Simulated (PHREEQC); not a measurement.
PHREEQC input (ion-association model, phreeqc.dat):

```
SOLUTION 1
  temp 25
  units mmol/kgw
  pH 7 charge
  S(6) 74.6
  Al 15.6
  Cl 8.6
  Zn 4.3
  Na 8.4
END
```

Output (species under 1e-10 mol/kgw left out):

```
Initial solution 1.

-----------------------------Solution composition------------------------------

	Elements           Molality       Moles

	Al                1.560e-02   1.560e-02
	Cl                8.600e-03   8.600e-03
	Na                8.400e-03   8.400e-03
	S(6)              7.460e-02   7.460e-02
	Zn                4.300e-03   4.300e-03

----------------------------Description of solution----------------------------

                                       pH  =   1.341      Charge balance
                                       pe  =   4.000
    Specific Conductance (µS/cm,  25°C)  = 21011
                        Density (g/cm³)  =   1.00362
                               Volume (L)  =   1.00483
                        Activity of water  =   0.997
                 Ionic strength (mol/kgw)  =   1.161e-01
                       Mass of water (kg)  =   1.000e+00
                 Total alkalinity (eq/kg)  =  -9.400e-02
                       Temperature (°C)  =  25.00
                  Electrical balance (eq)  =  -7.150e-14
 Percent error, 100*(Cat-|An|)/(Cat+|An|)  =  -0.00
                               Iterations  =  11
                                  Total H  = 1.111064e+02
                                  Total O  = 5.580462e+01

----------------------------Distribution of species----------------------------

                                               Log       Log       Log    mole V
   Species          Molality    Activity  Molality  Activity     Gamma  cm³/mol

   H+              5.572e-02   4.565e-02    -1.254    -1.341    -0.087      0.00
   H2O             5.551e+01   9.975e-01     1.744    -0.001     0.000     18.07
Al            1.560e-02
   AlSO4+          1.085e-02   8.312e-03    -1.965    -2.080    -0.116     (0)
   Al+3            2.377e-03   3.952e-04    -2.624    -3.403    -0.779    -41.05
   Al(SO4)2-       2.281e-03   1.748e-03    -2.642    -2.757    -0.116     (0)
   AlHSO4+2        9.427e-05   3.364e-05    -4.026    -4.473    -0.447     (0)
   AlOH+2          2.326e-07   8.578e-08    -6.633    -7.067    -0.433    -27.07
Cl            8.600e-03
   Cl-             8.578e-03   6.483e-03    -2.067    -2.188    -0.122     18.36
   ZnCl+           2.165e-05   1.642e-05    -4.664    -4.784    -0.120    -14.12
   ZnCl2           1.086e-07   1.115e-07    -6.964    -6.953     0.012    102.03
   ZnCl3-          1.069e-09   8.111e-10    -8.971    -9.091    -0.120     16.38
Na            8.400e-03
   Na+             8.130e-03   6.314e-03    -2.090    -2.200    -0.110     -1.06
   NaSO4-          2.701e-04   2.105e-04    -3.568    -3.677    -0.108     16.54
S(6)          7.460e-02
   HSO4-           3.819e-02   2.952e-02    -1.418    -1.530    -0.112     40.56
   SO4-2           1.876e-02   6.651e-03    -1.727    -2.177    -0.450     15.68
   AlSO4+          1.085e-02   8.312e-03    -1.965    -2.080    -0.116     (0)
   Al(SO4)2-       2.281e-03   1.748e-03    -2.642    -2.757    -0.116     (0)
   ZnSO4           1.429e-03   1.468e-03    -2.845    -2.833     0.012     21.71
   NaSO4-          2.701e-04   2.105e-04    -3.568    -3.677    -0.108     16.54
   Zn(SO4)2-2      2.223e-04   7.935e-05    -3.653    -4.100    -0.447    -11.11
   AlHSO4+2        9.427e-05   3.364e-05    -4.026    -4.473    -0.447     (0)
Zn            4.300e-03
   Zn+2            2.627e-03   9.413e-04    -2.581    -3.026    -0.446    -24.64
   ZnSO4           1.429e-03   1.468e-03    -2.845    -2.833     0.012     21.71
   Zn(SO4)2-2      2.223e-04   7.935e-05    -3.653    -4.100    -0.447    -11.11
   ZnCl+           2.165e-05   1.642e-05    -4.664    -4.784    -0.120    -14.12
   ZnCl2           1.086e-07   1.115e-07    -6.964    -6.953     0.012    102.03
   ZnCl3-          1.069e-09   8.111e-10    -8.971    -9.091    -0.120     16.38

------------------------------Saturation indices-------------------------------

  Phase               SI** log IAP   log K(298 K,   1 atm)

  Al(OH)3(a)      -10.18      0.62   10.80  Al(OH)3
  Gibbsite         -7.49      0.62    8.11  Al(OH)3
  H2(g)           -10.73    -13.83   -3.10  H2
  H2O(g)           -1.50     -0.00    1.50  H2O
  Halite           -5.96     -4.39    1.57  NaCl
  O2(g)           -61.83    -64.72   -2.89  O2
  Zn(OH)2(e)      -11.85     -0.35   11.50  Zn(OH)2

**For a gas, SI = log10(fugacity). Fugacity = pressure * phi / 1 atm.
  For ideal gases, phi = 1.
```

Precipitation was switched off in this run. Rows of some solids may be left out of the saturation table. The pe isn't typed and stays at its default of 4, so the indices of metals, sulfur and redox gases mean little. The printed conductance leaves out ions that have no diffusion coefficient in the database.
